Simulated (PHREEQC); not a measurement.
PHREEQC input (ion-association model, wateq4f.dat):

```
SOLUTION_SPECIES
  PO4-3 + 3H+ = H3PO4  # constants of phreeqc.dat
    -log_k 21.721
    -delta_h -10.1 kJ
SOLUTION 1
  temp 25
  units mol/kgw
  pH 7 charge
  I 0.11414
  Cd 0.083
  Cl 0.065
  K 0.00014
  P 0.0034
  Na 0.0068
END
```

Output (species under 1e-12 mol/kgw left out):

```
Initial solution 1.

-----------------------------Solution composition------------------------------

	Elements           Molality       Moles

	Cd                8.300e-02   8.300e-02
	Cl                6.500e-02   6.500e-02
	I                 1.141e-01   1.141e-01
	K                 1.400e-04   1.400e-04
	Na                6.800e-03   6.800e-03
	P                 3.400e-03   3.400e-03

----------------------------Description of solution----------------------------

                                       pH  =   2.173      Charge balance
                                       pe  =   4.000
                        Activity of water  =   0.997
                 Ionic strength (mol/kgw)  =   1.007e-01
                       Mass of water (kg)  =   1.000e+00
                 Total alkalinity (eq/kg)  =  -9.600e-03
                       Temperature (°C)  =  25.00
                  Electrical balance (eq)  =  -1.080e-14
 Percent error, 100*(Cat-|An|)/(Cat+|An|)  =  -0.00
                               Iterations  =  12
                                  Total H  = 1.110288e+02
                                  Total O  = 5.551982e+01

----------------------------Distribution of species----------------------------

                                               Log       Log       Log    mole V
   Species          Molality    Activity  Molality  Activity     Gamma  cm³/mol

   H+              8.131e-03   6.709e-03    -2.090    -2.173    -0.083      0.00
   OH-             1.954e-12   1.487e-12   -11.709   -11.828    -0.119     (0)
   H2O             5.551e+01   9.968e-01     1.744    -0.001     0.000     18.07
Cd            8.300e-02
   CdI+            2.899e-02   2.264e-02    -1.538    -1.645    -0.107     (0)
   CdI2            2.076e-02   2.124e-02    -1.683    -1.673     0.010     (0)
   CdCl+           1.863e-02   1.454e-02    -1.730    -1.837    -0.107     (0)
   Cd+2            1.265e-02   4.704e-03    -1.898    -2.327    -0.430     (0)
   CdCl2           1.918e-03   1.963e-03    -2.717    -2.707     0.010     (0)
   CdCl3-          5.134e-05   4.009e-05    -4.290    -4.397    -0.107     (0)
   CdOHCl          8.721e-10   8.925e-10    -9.059    -9.049     0.010     (0)
   CdOH+           7.445e-11   5.814e-11   -10.128   -10.236    -0.107     (0)
   Cd2OH+3         1.241e-11   1.340e-12   -10.906   -11.873    -0.967     (0)
Cl            6.500e-02
   Cl-             4.239e-02   3.237e-02    -1.373    -1.490    -0.117     (0)
   CdCl+           1.863e-02   1.454e-02    -1.730    -1.837    -0.107     (0)
   CdCl2           1.918e-03   1.963e-03    -2.717    -2.707     0.010     (0)
   CdCl3-          5.134e-05   4.009e-05    -4.290    -4.397    -0.107     (0)
   CdOHCl          8.721e-10   8.925e-10    -9.059    -9.049     0.010     (0)
I             1.141e-01
   I-              4.363e-02   3.407e-02    -1.360    -1.468    -0.107     (0)
   CdI+            2.899e-02   2.264e-02    -1.538    -1.645    -0.107     (0)
   CdI2            2.076e-02   2.124e-02    -1.683    -1.673     0.010     (0)
K             1.400e-04
   K+              1.400e-04   1.069e-04    -3.854    -3.971    -0.117     (0)
   KHPO4-          3.726e-12   2.936e-12   -11.429   -11.532    -0.104     (0)
Na            6.800e-03
   Na+             6.800e-03   5.319e-03    -2.167    -2.274    -0.107     (0)
   NaHPO4-         1.854e-10   1.460e-10    -9.732    -9.836    -0.104     (0)
P             3.400e-03
   H2PO4-          1.931e-03   1.522e-03    -2.714    -2.818    -0.104     (0)
   H3PO4           1.469e-03   1.503e-03    -2.833    -2.823     0.010     (0)
   HPO4-2          3.751e-08   1.408e-08    -7.426    -7.851    -0.426     (0)
   NaHPO4-         1.854e-10   1.460e-10    -9.732    -9.836    -0.104     (0)
   KHPO4-          3.726e-12   2.936e-12   -11.429   -11.532    -0.104     (0)

------------------------------Saturation indices-------------------------------

  Phase               SI** log IAP   log K(298 K,   1 atm)

  Cd(gamma)       -23.92    -10.33   13.59  Cd
  Cd(OH)2         -11.63      2.02   13.65  Cd(OH)2
  Cd(OH)2(a)      -11.71      2.02   13.73  Cd(OH)2
  CdCl2            -4.63     -5.31   -0.68  CdCl2
  CdCl2:2.5H2O     -3.37     -5.31   -1.94  CdCl2:2.5H2O
  CdCl2:H2O        -3.60     -5.31   -1.71  CdCl2:H2O
  CdI2             -1.65     -5.26   -3.61  CdI2
  CdMetal         -23.82    -10.33   13.49  Cd
  CdOHCl           -5.17     -1.65    3.52  CdOHCl
  H2(g)           -12.35    -15.50   -3.15  H2
  H2O(g)           -1.51     -0.00    1.51  H2O
  Halite           -5.35     -3.76    1.58  NaCl
  Monteponite     -11.75      2.02   13.77  CdO
  O2(g)           -58.50    -61.39   -2.89  O2

**For a gas, SI = log10(fugacity). Fugacity = pressure * phi / 1 atm.
  For ideal gases, phi = 1.
```

Precipitation was switched off in this run. Species that the database lacks are ignored. H3PO4, which wateq4f.dat lacks, is added to it with the constant of phreeqc.dat. The database has no phosphate complexes of Cd. Rows of some solids may be left out of the saturation table. The pe isn't typed and stays at its default of 4, so the indices of metals, sulfur and redox gases mean little.
